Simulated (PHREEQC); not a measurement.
PHREEQC input (ion-association model, phreeqc.dat):

```
SOLUTION 1
  temp 10
  units mol/kgw
  pH 7 charge
  S(6) 0.050173
  K 0.000146
  Cu(2) 0.048
END
```

Output (species under 1e-12 mol/kgw left out):

```
Initial solution 1.

-----------------------------Solution composition------------------------------

	Elements           Molality       Moles

	Cu(2)             4.800e-02   4.800e-02
	K                 1.460e-04   1.460e-04
	S(6)              5.017e-02   5.017e-02

----------------------------Description of solution----------------------------

                                       pH  =   2.711      Charge balance
                                       pe  =   4.000
    Specific Conductance (µS/cm,  10°C)  = 4087
                        Density (g/cm³)  =   1.00765
                               Volume (L)  =   1.00023
                        Activity of water  =   0.999
                 Ionic strength (mol/kgw)  =   1.144e-01
                       Mass of water (kg)  =   1.000e+00
                 Total alkalinity (eq/kg)  =  -4.200e-03
                       Temperature (°C)  =  10.00
                  Electrical balance (eq)  =   7.591e-15
 Percent error, 100*(Cat-|An|)/(Cat+|An|)  =   0.00
                               Iterations  =   9
                                  Total H  = 1.110166e+02
                                  Total O  = 5.570691e+01

----------------------------Distribution of species----------------------------

                                               Log       Log       Log    mole V
   Species          Molality    Activity  Molality  Activity     Gamma  cm³/mol

   H+              2.362e-03   1.944e-03    -2.627    -2.711    -0.085      0.00
   OH-             1.999e-12   1.511e-12   -11.699   -11.821    -0.121     -4.64
   H2O             5.551e+01   9.986e-01     1.744    -0.001     0.000     18.02
Cu(2)         4.800e-02
   Cu+2            2.790e-02   1.097e-02    -1.554    -1.960    -0.405    -25.96
   CuSO4           2.010e-02   2.064e-02    -1.697    -1.685     0.011     10.72
   CuOH+           7.374e-08   5.634e-08    -7.132    -7.249    -0.117     (0)
   Cu2(OH)2+2      7.883e-10   2.895e-10    -9.103    -9.538    -0.435     (0)
   Cu(OH)2         5.889e-11   6.046e-11   -10.230   -10.219     0.011     (0)
K             1.460e-04
   K+              1.386e-04   1.052e-04    -3.858    -3.978    -0.120      8.63
   KSO4-           7.355e-06   5.769e-06    -5.133    -5.239    -0.106     33.78
S(6)          5.017e-02
   SO4-2           2.822e-02   1.028e-02    -1.549    -1.988    -0.439     12.74
   CuSO4           2.010e-02   2.064e-02    -1.697    -1.685     0.011     10.72
   HSO4-           1.838e-03   1.431e-03    -2.736    -2.844    -0.109     39.14
   KSO4-           7.355e-06   5.769e-06    -5.133    -5.239    -0.106     33.78

------------------------------Saturation indices-------------------------------

  Phase               SI** log IAP   log K(283 K,   1 atm)

  H2(g)           -13.45    -16.50   -3.05  H2
  H2O(g)           -1.91     -0.00    1.91  H2O
  O2(g)           -61.70    -64.47   -2.77  O2

**For a gas, SI = log10(fugacity). Fugacity = pressure * phi / 1 atm.
  For ideal gases, phi = 1.
```

No solid was allowed to form. Species that the database lacks are ignored. Constants without temperature data keep their 25 °C values here. Rows of some solids may be left out of the saturation table. The pe isn't typed and stays at its default of 4, so the indices of metals, sulfur and redox gases mean little. Solids whose constants lack an enthalpy keep their 25 °C log K in the table.
